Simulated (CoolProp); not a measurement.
A single-stage vapour-compression cycle with the fluid: evaporating at 236.15 K (dew point), condensing at 278.15 K (bubble point), superheat 5 K, subcooling 0 K, compressor efficiency 0.8, no pressure losses. The same conditions are run with several fluids, on thermodynamics alone (safety and materials aside).

Values from CoolProp's reference Helmholtz-energy equation of state of each fluid (1-butene: Lemmon 2005; propylene: Lemmon 2013; R1336mzz(E): Akasaka 2023; R507A: Lemmon 2003; trans-2-butene: Lemmon 2005; carbonyl sulfide: Lemmon 2006). Blends and air are pseudo-pure fits.

### Question
Rank 1-butene, propylene, R1336mzz(E), R507A, trans-2-butene, carbonyl sulfide by cooling COP, highest first.

### Answer
trans-2-butene (3.91), 1-butene (3.89), carbonyl sulfide (3.78), propylene (3.76), R1336mzz(E) (3.72), R507A (3.61)

```tsv
fluid	pressure ratio	discharge temperature (K)	refrigerating effect (kJ/kg)	volumetric capacity (kJ/m³)
1-butene	6.04	304.9	337	244
propylene	4.22	309.8	335	1180
R1336mzz(E)	8.54	288.1	129	112
R507A	4.60	297.8	139	1150
trans-2-butene	6.50	305.1	354	183
carbonyl sulfide	4.19	343.9	251	1410
```
